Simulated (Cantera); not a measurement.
Input (Python, Cantera) and output of one run.

```python
import numpy as np
import cantera as ct

gas_names = """
    Br Br2 N N2 Si SiBr SiBr2 SiBr3 SiBr4 SiN Si2 Si2N Si3
""".split()
cond_names = """
    Br2(cr) Br2(L) Si(cr) Si(L) Si3N4(a)
""".split()


# ... load() reads the species with a 1 bar reference pressure and builds the phases ...
atoms = {
    'Si': {'Si': 1},
    'Br2': {'Br': 2},
    'N2': {'N': 2},
}
top_T = {'Si3N4(a)': 2400}  # K; cautious upper limits of use, not melting points


# ... equilibrate(T, P, feed) seeds the gas with the atoms and calls Mixture.equilibrate('TP', solver="vcs", rtol=1e-11, max_steps=5000) ...
results = []
feed = {'Si': 1, 'Br2': 3.4, 'N2': 0.15}  # mol
T = 1473  # K
P = 150  # Pa
mix = equilibrate(T, P, feed)
results.append((T, P, feed, dict(zip(mix.species_names, mix.species_moles))))
x = sorted(zip(gas.X, gas.species_names), reverse=True)
print(f"T = {T:g} K  P = {P:g} Pa  gas = {mix.phase_moles(0):.4g} mol")
print("   x: " + "  ".join(f"{s} {v:.3e}" for v, s in x if v > 1e-05))
print("   condensed (mol): " + ("  ".join(f"{mix.phase(i).name} {mix.phase_moles(i):.4g}"
      for i in range(1, mix.n_phases) if mix.phase_moles(i) > 1e-12) or "none"))
```

Output:

```
T = 1473 K  P = 150 Pa  gas = 4.294 mol
   x: Br 7.205e-01  SiBr4 1.781e-01  SiBr2 3.698e-02  N2 3.493e-02  SiBr3 1.781e-02  Br2 1.167e-02
   condensed (mol): none
```

Method: chemical equilibrium by Gibbs-energy minimisation in Cantera with the NASA 1993 tables (ideal gas, pure condensed phases). The tables' values for SiBr3 are old estimates; treat these amounts as uncertain.
